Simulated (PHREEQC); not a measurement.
Dissolve 0.021 mol KH2PO4 and 7.3e-05 mol HF per kg of water at 24 °C. Closed to the air; pH follows from the charge balance.

Model: ion-association model, phreeqc.dat, run in PHREEQC.

| quantity | before | after |
|---|---|---|
| pH | 4.47 | 6.15 |
| ionic strength (mol/kgw) | 0.0211 | 0.0269 |
| F- (mol/kgw) | 7.00e-5 | 7.29e-5 |

Task: Name the change that produced these shifts.
A) diluted 2-fold with water
B) 0.0017 mol/kgw K2CO3 added
C) HF from 7.3e-05 to 8.03e-05 mol/kgw
D) KH2PO4 from 0.021 to 0.0021 mol/kgw
E) KH2PO4 replaced by K3PO4 at the same molality

Result: B, 0.0017 mol/kgw K2CO3 added

Precipitation was switched off in this run.
